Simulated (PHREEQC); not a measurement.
PHREEQC input (ion-association model, phreeqc.dat):

```
SOLUTION 1
  temp 4.6
  units mol/kgw
  pH 7 charge
  S(6) 0.023
  Zn 0.023
  Cl 0.021
  K 0.021
END
```

Output:

```
Initial solution 1.

-----------------------------Solution composition------------------------------

	Elements           Molality       Moles

	Cl                2.100e-02   2.100e-02
	K                 2.100e-02   2.100e-02
	S(6)              2.300e-02   2.300e-02
	Zn                2.300e-02   2.300e-02

----------------------------Description of solution----------------------------

                                       pH  =   5.758      Charge balance
                                       pe  =   4.000
    Specific Conductance (µS/cm,   5°C)  = 3133
                        Density (g/cm³)  =   1.00476
                               Volume (L)  =   1.00052
                        Activity of water  =   0.999
                 Ionic strength (mol/kgw)  =   8.055e-02
                       Mass of water (kg)  =   1.000e+00
                 Total alkalinity (eq/kg)  =   1.443e-15
                       Temperature (°C)  =   4.60
                  Electrical balance (eq)  =  -2.241e-11
 Percent error, 100*(Cat-|An|)/(Cat+|An|)  =  -0.00
                               Iterations  =   7
                                  Total H  = 1.110124e+02
                                  Total O  = 5.559822e+01

----------------------------Distribution of species----------------------------

                                               Log       Log       Log    mole V
   Species          Molality    Activity  Molality  Activity     Gamma  cm³/mol

   H+              2.084e-06   1.747e-06    -5.681    -5.758    -0.077      0.00
   OH-             1.310e-09   1.026e-09    -8.883    -8.989    -0.106     -5.28
   H2O             5.551e+01   9.987e-01     1.744    -0.001     0.000     18.02
Cl            2.100e-02
   Cl-             2.086e-02   1.643e-02    -1.681    -1.784    -0.104     17.13
   ZnCl+           1.330e-04   1.050e-04    -3.876    -3.979    -0.102    -42.23
   ZnOHCl          1.904e-06   1.940e-06    -5.720    -5.712     0.008     (0)
   ZnCl2           1.625e-06   1.655e-06    -5.789    -5.781     0.008    158.17
   ZnCl3-          3.388e-08   2.676e-08    -7.470    -7.573    -0.102     13.60
   ZnCl4-2         4.482e-10   1.853e-10    -9.348    -9.732    -0.384    141.85
H(0)          5.277e-23
   H2              2.638e-23   2.688e-23   -22.579   -22.571     0.008     28.64
K             2.100e-02
   K+              2.046e-02   1.608e-02    -1.689    -1.794    -0.105      8.27
   KSO4-           5.398e-04   4.352e-04    -3.268    -3.361    -0.094     33.39
O(0)          0.000e+00
   O2              0.000e+00   0.000e+00   -54.315   -54.307     0.008     28.23
S(6)          2.300e-02
   SO4-2           1.376e-02   5.645e-03    -1.861    -2.248    -0.387     10.94
   ZnSO4           6.846e-03   6.974e-03    -2.165    -2.157     0.008     26.31
   Zn(SO4)2-2      9.278e-04   3.788e-04    -3.033    -3.422    -0.389    -35.53
   KSO4-           5.398e-04   4.352e-04    -3.268    -3.361    -0.094     33.39
   HSO4-           8.007e-07   6.400e-07    -6.097    -6.194    -0.097     38.33
Zn            2.300e-02
   Zn+2            1.509e-02   6.237e-03    -1.821    -2.205    -0.384    -23.19
   ZnSO4           6.846e-03   6.974e-03    -2.165    -2.157     0.008     26.31
   Zn(SO4)2-2      9.278e-04   3.788e-04    -3.033    -3.422    -0.389    -35.53
   ZnCl+           1.330e-04   1.050e-04    -3.876    -3.979    -0.102    -42.23
   ZnOHCl          1.904e-06   1.940e-06    -5.720    -5.712     0.008     (0)
   ZnCl2           1.625e-06   1.655e-06    -5.789    -5.781     0.008    158.17
   ZnOH+           9.288e-07   7.425e-07    -6.032    -6.129    -0.097     (0)
   ZnCl3-          3.388e-08   2.676e-08    -7.470    -7.573    -0.102     13.60
   Zn(OH)2         2.518e-08   2.565e-08    -7.599    -7.591     0.008     (0)
   ZnCl4-2         4.482e-10   1.853e-10    -9.348    -9.732    -0.384    141.85
   Zn(OH)3-        5.800e-14   4.637e-14   -13.237   -13.334    -0.097     (0)
   Zn(OH)4-2       1.029e-20   4.200e-21   -19.988   -20.377    -0.389     (0)

------------------------------Saturation indices-------------------------------

  Phase               SI** log IAP   log K(277 K,   1 atm)

  H2(g)           -19.54    -22.57   -3.03  H2
  H2O(g)           -2.07     -0.00    2.07  H2O
  O2(g)           -51.60    -54.31   -2.71  O2
  Sylvite          -4.37     -3.58    0.79  KCl
  Zn(OH)2(e)       -2.19      9.31   11.50  Zn(OH)2

**For a gas, SI = log10(fugacity). Fugacity = pressure * phi / 1 atm.
  For ideal gases, phi = 1.
```

This is a speciation only: nothing precipitates in the calculation. At this temperature some constants are extrapolated from 25 °C, and those without enthalpy data are left unchanged. Rows of some solids may be left out of the saturation table. The pe isn't typed and stays at its default of 4, so the indices of metals, sulfur and redox gases mean little. Solids whose constants lack an enthalpy keep their 25 °C log K in the table.
